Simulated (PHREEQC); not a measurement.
Make-up at 40 °C: 0.016 mol/kgw HNO3, 0.00014 mol/kgw CaCl2 and 0.0012 mol/kgw MgCl2. Closed to the air; pH follows from the charge balance.

Model: ion-association model, wateq4f.dat, run in PHREEQC.

Each row changes one thing in this solution. No solid was allowed to form.

```csv
case,pH,SI of Brucite (Mg(OH)2)
as made,1.85,-15.35
diluted 2-fold with water,…,-15.01
CaCl2 replaced by MnCl2 at the same molality,1.85,-15.35
CaCl2 from 0.00014 to 0.00028 mol/kgw,1.85,-15.35
HNO3 from 0.016 to 0.032 mol/kgw,…,-15.98
0.001 mol/kgw KCl added,1.85,-15.35
```

### Question
Complete the blanks.

### Answer

- diluted 2-fold with water, pH: 2.14
- HNO3 from 0.016 to 0.032 mol/kgw, pH: 1.56

Complexes and solids missing from the database can't appear. At this temperature some constants are extrapolated from 25 °C, and those without enthalpy data are left unchanged.
